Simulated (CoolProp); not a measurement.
Values from CoolProp's reference Helmholtz-energy equation of state, Akasaka 2012.

Task: For CF3OCH3 (HFE-143m), give the phase and the density (kg/m³), cv (kJ/(kg K)), Joule-Thomson coefficient (K/MPa), expansivity (1/kK) at 257.1 K and 16.2 bar; 310.1 K and 16.2 bar; 327.8 K and 16.2 bar.

Result: 
- 257.1 K and 16.2 bar: liquid; density 1220, cv 0.933, Joule-Thomson coefficient -0.257, expansivity 2.24
- 310.1 K and 16.2 bar: liquid; density 1060, cv 0.998, Joule-Thomson coefficient 0.0449, expansivity 3.46
- 327.8 K and 16.2 bar: liquid; density 985, cv 1.03, Joule-Thomson coefficient 0.309, expansivity 4.56
